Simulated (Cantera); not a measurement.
Predominance diagram of Fe at 1250 K against the partial pressures of O₂ and S₂ (log10, bar). Source: NASA polynomial tables (part measured, part estimated), evaluated in Cantera. Candidates: Fe(γ), FeO(s), FeS(s), Fe₂O₃(s), Fe₃O₄(s). Only these pure phases compete in this equilibrium. FeO, FeS: taken at fixed stoichiometry.

```
log p(S₂) \ log p(O₂)
        columns: -30, -28.6, -27.3, -25.9, -24.5, -23.2, -21.8, -20.5, -19.1, -17.7, -16.4, -15, -13.6, -12.3, -10.9, -9.5, -8.2, -6.8, -5.5, -4.1, -2.7, -1.4, 0
      0  A A A A A A A A A A A A A A A B B B B B B B B
   -2.4  A A A A A A A A A A A A A A C C B B B B B B B
   -4.8  A A A A A A A A A A A A D D C C C B B B B B B
   -7.1  E E E E E E E E E E E D D D C C C C B B B B B
   -9.5  E E E E E E E E E E E D D D C C C C B B B B B
  -11.9  E E E E E E E E E E E D D D C C C C F B B B B
  -14.2  E E E E E E E E E E E D D D C C C C F F B B B
  -16.6  E E E E E E E E E E E D D D C C C C F F F B B
    -19  E E E E E E E E E E E D D D C C C C F F F F B
```

A: FeS(s); B: out of reach (another gas would pass 10 bar, or a non-metal would condense); C: Fe₃O₄(s); D: FeO(s); E: Fe(γ); F: Fe₂O₃(s).
